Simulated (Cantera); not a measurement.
A freely propagating, adiabatic, planar premixed flame of 7.04 % C2H6, 15.5 % O2, 77.5 % N2, equivalence ratio 1.6, unburnt at 450 K and 0.130 bar; mixture-averaged transport, grid criteria slope 0.08 and curve 0.16, no radiation.

Computed with Cantera and GRI-Mech 3.0 (53 species, 325 reactions). Burning velocities carry a grid error of a few per cent, more on coarse grids.

x: mole fraction of selected species; z is measured from the peak of heat release.

```csv
z (mm),T (K),u (m/s),x C2H6,x O2,x CH4,x NO2,x C2H4,x H2
-17.8,451,0.273,0.0701,0.154,4.26e-6,<1e-8,1.28e-6,0.00478
-11.9,456,0.279,0.0696,0.153,3.96e-5,<1e-8,1.96e-5,0.0116
-8.89,472,0.291,0.0688,0.150,0.000145,1.78e-8,9.57e-5,0.0189
-5.93,563,0.352,0.0653,0.141,0.000739,1.23e-7,0.000808,0.0317
-2.96,920,0.598,0.0442,0.103,0.00336,3.24e-7,0.00584,0.0495
-1.48,1233,0.823,0.0190,0.0655,0.00586,6.13e-8,0.00953,0.0586
0,1522,1.04,0.00152,0.0278,0.00534,<1e-8,0.00501,0.0646
1.48,1666,1.14,2.07e-5,0.00823,0.00188,<1e-8,0.000595,0.0662
2.96,1716,1.18,1.65e-6,0.00224,0.000684,<1e-8,5.90e-5,0.0677
5.93,1744,1.19,[?],[?],[?],<1e-8,[?],0.0708
11.9,1757,1.20,2.31e-8,6.87e-6,0.000118,<1e-8,7.34e-7,0.0738
23.7,1764,1.21,<1e-8,8.12e-7,9.71e-5,<1e-8,3.31e-7,0.0756
47.4,1767,1.21,<1e-8,[?],9.22e-5,<1e-8,[?],0.0765
```

### Question
Fill in the missing entries.

### Answer

- 5.93, x C2H6: 1.38e-7
- 5.93, x O2: 0.000209
- 5.93, x CH4: 0.000227
- 5.93, x C2H4: 3.62e-6
- 47.4, x O2: 2.70e-7
- 47.4, x C2H4: 1.79e-7
